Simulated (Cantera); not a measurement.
Standard-state values (1 bar) from the NASA 1993 polynomials, evaluated with Cantera. Values are per mole of reaction as written; species without (g) are pure solids or liquids, kept so even where they would boil at 1 bar.

2 B + 2 NO(g) = O₂(g) + 2 BN

```csv
T (K),ΔH° (kJ),ΔS° (J/K),ΔG° (kJ),log10 K
1273,-683.8,-201.2,-427.7,17.55
1373,?,?,?,?
1473,?,?,?,?
1573,-681.8,-199.8,-367.5,12.20
1673,-681.2,-199.4,-347.6,10.85
1773,?,?,?,?
```

Q: Some entries are withheld; supply them.

A: 
- 1373, ΔH° (kJ): -683.1
- 1373, ΔS° (J/K): -200.7
- 1373, ΔG° (kJ): -407.6
- 1373, log10 K: 15.51
- 1473, ΔH° (kJ): -682.5
- 1473, ΔS° (J/K): -200.2
- 1473, ΔG° (kJ): -387.5
- 1473, log10 K: 13.74
- 1773, ΔH° (kJ): -680.6
- 1773, ΔS° (J/K): -199.0
- 1773, ΔG° (kJ): -327.7
- 1773, log10 K: 9.65
